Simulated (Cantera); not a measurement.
Reactions in the system C-K-O

Cantera with NASA thermochemical tables; ideal gases at 1 bar, condensed phases pure. Values are per mole of reaction as written; species without (g) are pure solids or liquids, kept so even where they would boil at 1 bar.

K₂CO₃ ⇌ CO(g) + O₂(g) + 2 K

```tsv
T (K)	ΔH° (kJ)	ΔS° (J/K)	ΔG° (kJ)	log10 K	condensed phases
300	1039.7	376.6	926.7	-161.34	K₂CO₃(s), K(s)
425	1044.2	390.2	878.3	-107.95	K₂CO₃(s), K(l)
575	1041.6	385.0	820.2	-74.50	K₂CO₃(s), K(l)
725	1036.7	377.6	763.0	-54.97	K₂CO₃(s), K(l)
875	1030.0	369.2	706.9	-42.20	K₂CO₃(s), K(l)
1025	1021.6	360.4	652.2	-33.24	K₂CO₃(s), K(l)
1175	984.1	327.8	598.9	-26.62	K₂CO₃(l), K(l)
1325	973.3	319.2	550.4	-21.70	K₂CO₃(l), K(l)
```
